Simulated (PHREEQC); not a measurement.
Dissolve 0.0082 mol/kgw CuCl2 and 0.00019 mol/kgw FeCl3 at 25 °C. Closed to the air; pH follows from the charge balance.

The numbers come from PHREEQC with the ion-association model, phreeqc.dat.

**Question.** Give the saturation index SI = log(IAP/K) of Fe(OH)3(a) (Fe(OH)3), Hematite (Fe2O3), Goethite (FeOOH), before anything precipitates. Which could form?

**Answer.** Fe(OH)3(a) +0.27; Hematite +14.34; Goethite +6.17. Supersaturated: Fe(OH)3(a), Hematite, Goethite. (pH 3.63.)

A positive SI says that a solid can form, not how fast.
